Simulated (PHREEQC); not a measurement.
Make-up at 25 °C: 0.011 mol/kgw KF, 0.00038 mol/kgw Na2HPO4 and 0.00088 mol/kgw Ca(NO3)2. Closed to the air; pH follows from the charge balance.

Equilibrium calculation in PHREEQC: ion-association model, wateq4f.dat.

No solid was allowed to form.

Question: Predict the pH.

Answer: pH 8.19.

Question: In which forms is P present?

Answer: HPO4-2 76 %, CaHPO4 12 %, H2PO4- 5.5 %, CaPO4- 5.1 %, KHPO4- 1.0 % of the P.

Saturation is exceeded, for instance for Fluorite, Fluorapatite; the values hold only as long as no solid forms. H3PO4, which wateq4f.dat lacks, is added to it with the constant of phreeqc.dat.
